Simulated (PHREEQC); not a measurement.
PHREEQC input (Pitzer model, pitzer.dat):

```
SOLUTION 1
  temp 25
  units mol/kgw
  pH 7 charge
  Cl 0.4613
  K 0.24
  Ca 0.11
  Na 0.0013
END
```

Output (species under 1e-08 mol/kgw left out):

```
Initial solution 1.

-----------------------------Solution composition------------------------------

	Elements           Molality       Moles

	Ca                1.100e-01   1.100e-01
	Cl                4.613e-01   4.613e-01
	K                 2.400e-01   2.400e-01
	Na                1.300e-03   1.300e-03

----------------------------Description of solution----------------------------

                                       pH  =   6.895      Charge balance
                                       pe  =   4.000
    Specific Conductance (µS/cm,  25°C)  = 43240
                        Density (g/cm³)  =   1.01790
                               Volume (L)  =   1.01207
                        Activity of water  =   0.987
                 Ionic strength (mol/kgw)  =   5.713e-01
                       Mass of water (kg)  =   1.000e+00
                 Total alkalinity (eq/kg)  =   1.629e-15
                       Temperature (°C)  =  25.00
                  Electrical balance (eq)  =   2.301e-12
 Percent error, 100*(Cat-|An|)/(Cat+|An|)  =   0.00
                               Iterations  =   5
                         Gamma iterations  =   3
                      Osmotic coefficient  =   0.88440
                         Density of water  =   0.99704
                                  Total H  = 1.110124e+02
                                  Total O  = 5.550622e+01

----------------------------Distribution of species----------------------------

                                                    MacInnes  MacInnes
                                MacInnes       Log       Log       Log    mole V
   Species          Molality    Activity  Molality  Activity     Gamma  cm³/mol

   OH-             1.621e-07   7.849e-08    -6.790    -7.105    -0.315     -2.80
   H+              1.621e-07   1.273e-07    -6.790    -6.895    -0.105      0.00
   H2O             5.551e+01   9.871e-01     1.744    -0.006     0.000     18.07
Ca            1.100e-01
   Ca+2            1.100e-01   2.624e-02    -0.959    -1.581    -0.622    -16.78
Cl            4.613e-01
   Cl-             4.613e-01   2.953e-01    -0.336    -0.530    -0.194     18.73
K             2.400e-01
   K+              2.400e-01   1.589e-01    -0.620    -0.799    -0.179      9.60
Na            1.300e-03
   Na+             1.300e-03   9.168e-04    -2.886    -3.038    -0.152     -0.58

------------------------------Saturation indices-------------------------------

  Phase               SI** log IAP   log K(298 K,   1 atm)

  H2O(g)           -1.51     -0.01    1.50  H2O
  Halite           -5.15     -3.57    1.58  NaCl
  Portlandite     -10.60    -15.79   -5.19  Ca(OH)2
  Sylvite          -2.23     -1.33    0.90  KCl

**For a gas, SI = log10(fugacity). Fugacity = pressure * phi / 1 atm.
  For ideal gases, phi = 1.
```

This is a speciation only: nothing precipitates in the calculation. Rows of some solids may be left out of the saturation table. The pe isn't typed and stays at its default of 4, so the indices of metals, sulfur and redox gases mean little.
